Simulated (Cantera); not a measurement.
A perfectly stirred reactor is fed with 5.31 % C2H4, 19.9 % O2, 74.8 % N2, equivalence ratio 0.80, at 1.01 bar; it is adiabatic with a 775 K inlet, and is followed from long to short residence time, starting on the burning branch (τ in s: 0.041, 0.019, 0.009, 0.0042, 0.002, 0.00094, 0.00044, 0.00021, 9.9e-05, 4.6e-05, 2.2e-05, 1e-05).

Model: GRI-Mech 3.0 (53 species, 325 reactions), integrated in Cantera. GRI-Mech 3.0 was tuned for natural gas; its chemistry of ethylene as a main component is partial and can be far from experiment.

### Question
Predict: blow-out, bracketed by the residence times tried; x(C2H4) at τ = 41.0 ms; x(O2) at τ = 41.0 ms; x(HO2) at τ = 41.0 ms; x(CH2) at τ = 41.0 ms; x(HCO) at τ = 41.0 ms; x(C2H4) at τ = 0.440 ms; x(O2) at τ = 0.440 ms; x(HO2) at τ = 0.440 ms; x(CH2) at τ = 0.440 ms; x(HCO) at τ = 0.440 ms.

### Answer
```json
{
 "blow_out_bracketed_by_the_residence_times_tried": "burning at 22.0 µs, out at 10.0 µs",
 "x(C2H4) at τ = 41.0 ms": "1.17e-6",
 "x(O2) at τ = 41.0 ms": "0.0412",
 "x(HO2) at τ = 41.0 ms": "3.37e-6",
 "x(CH2) at τ = 41.0 ms": "7.53e-8",
 "x(HCO) at τ = 41.0 ms": "3.49e-8",
 "x(C2H4) at τ = 0.440 ms": "4.56e-5",
 "x(O2) at τ = 0.440 ms": "0.0520",
 "x(HO2) at τ = 0.440 ms": "7.00e-6",
 "x(CH2) at τ = 0.440 ms": "2.53e-6",
 "x(HCO) at τ = 0.440 ms": "3.43e-6"
}
```
